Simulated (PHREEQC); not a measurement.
A solution holds 2.4 mol/kgw HCl and 0.0405 mol/kgw K2SO4, at 20 °C. Closed to the air; pH follows from the charge balance.

Computed with PHREEQC (Pitzer model, pitzer.dat).

**Question.** Give the saturation index SI = log(IAP/K) of Sylvite (KCl), Arcanite (K2SO4), before anything precipitates. Which could form?

**Answer.** Sylvite -1.78; Arcanite -4.45. All of them are undersaturated. (pH -0.73.)

In brines, pH and single-ion activities rest on the MacInnes convention.
